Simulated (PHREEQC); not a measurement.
Synthetic water in mmol/kgw, 20 °C, pH 6.66: Na 116; K 3.71; Ca 30; Mg 20.5; Cl 216; S(6) 5.16; Alkalinity (meq/kgw) 0.314; B 2; Ba 0.02.

Cl is adjusted to close the charge balance.
Valence states are taken as typed.

Computed with PHREEQC (Pitzer model, pitzer.dat).

This is a speciation only: nothing precipitates in the calculation.

Task: Predict the activity of water.

Result: activity of water 0.994.

Task: In which forms is C present?

Result: HCO3- 73 %, CO2 27 % of the C.

The solution is supersaturated, for example in Barite, so a real one may precipitate; this is no full list.
